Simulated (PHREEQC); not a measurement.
Part of a PHREEQC output (ion-association model, phreeqc.dat) (species under 1e-09 mol/kgw left out):

```
Initial solution 1.

-----------------------------Solution composition------------------------------

	Elements           Molality       Moles

	F                 7.090e-02   7.090e-02
	S(6)              7.300e-04   7.300e-04
	Si                1.100e-02   1.100e-02

----------------------------Description of solution----------------------------

                                       pH  =   1.703      Charge balance
                                       pe  =   4.000
    Specific Conductance (µS/cm,  25°C)  = 7150
                        Density (g/cm³)  =   0.99824
                               Volume (L)  =   1.00354
                        Activity of water  =   0.999
                 Ionic strength (mol/kgw)  =   3.387e-02
                       Mass of water (kg)  =   1.000e+00
                 Total alkalinity (eq/kg)  =  -7.236e-02
                       Temperature (°C)  =  25.00
                  Electrical balance (eq)  =   6.911e-13
 Percent error, 100*(Cat-|An|)/(Cat+|An|)  =   0.00
                               Iterations  =  13
                                  Total H  = 1.110429e+02
                                  Total O  = 5.551020e+01

----------------------------Distribution of species----------------------------

                                               Log       Log       Log    mole V
   Species          Molality    Activity  Molality  Activity     Gamma  cm³/mol

   H+              2.279e-02   1.982e-02    -1.642    -1.703    -0.061      0.00
   H2O             5.551e+01   9.993e-01     1.744    -0.000     0.000     18.07
F             7.090e-02
   SiF6-2          1.074e-02   5.527e-03    -1.969    -2.257    -0.288     43.15
   HF              6.225e-03   6.274e-03    -2.206    -2.202     0.003     12.50
   F-              2.523e-04   2.111e-04    -3.598    -3.676    -0.077     -1.17
   HF2-            6.026e-06   5.081e-06    -5.220    -5.294    -0.074     22.20
S(6)          7.300e-04
   HSO4-           3.940e-04   3.322e-04    -3.404    -3.479    -0.074     40.42
   SO4-2           3.360e-04   1.724e-04    -3.474    -3.763    -0.290     15.09
Si            1.100e-02
   SiF6-2          1.074e-02   5.527e-03    -1.969    -2.257    -0.288     43.15
   H4SiO4          2.649e-04   2.669e-04    -3.577    -3.574     0.003     52.08

------------------------------Saturation indices-------------------------------

  Phase               SI** log IAP   log K(298 K,   1 atm)

  Chalcedony       -0.02     -3.57   -3.55  SiO2
  H2(g)           -11.45    -14.56   -3.10  H2
  H2O(g)           -1.50     -0.00    1.50  H2O
  O2(g)           -60.38    -63.27   -2.89  O2
  Quartz            0.41     -3.57   -3.98  SiO2
  SiO2(a)          -0.86     -3.57   -2.71  SiO2

**For a gas, SI = log10(fugacity). Fugacity = pressure * phi / 1 atm.
  For ideal gases, phi = 1.
```

**Question.** What share of the Si does its main species hold, and what mean charge does dissolved Si carry?

**Answer.** SiF6-2 holds 98 % of the Si; over all its species the charge per Si is -1.95.

This is a speciation only: nothing precipitates in the calculation. Examples of supersaturated solids here: Quartz (slow to form). Others may be too. Species that the database lacks are ignored. SiF6-2 is the database's only silicon fluoride. Rows of some solids may be left out of the saturation table. The pe isn't typed and stays at its default of 4, so the indices of metals, sulfur and redox gases mean little. The printed conductance leaves out ions that have no diffusion coefficient in the database.
